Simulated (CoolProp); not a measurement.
A simple Rankine cycle with diethyl ether: condensing at 292.15 K, boiler at 2.48 MPa, turbine inlet 547 K, turbine efficiency 0.85, pump efficiency 0.7, no recuperator. Each further row changes one setting.

Computed with CoolProp (reference Helmholtz-energy equation of state, Thol 2014).

```tsv
case	thermal efficiency (%)	net work (kJ/kg)	heat in (kJ/kg)	turbine exit temperature (K)	volume ratio over the turbine
as stated	19.4	165	849	457.4	42.5
condensing temperature 284.15 K	20.6	178	867	450.7	58.4
boiler pressure 1.74 MPa	17.9	154	861	467.9	29.0
turbine efficiency 0.75	17.0	145	849	466.7	43.4
```
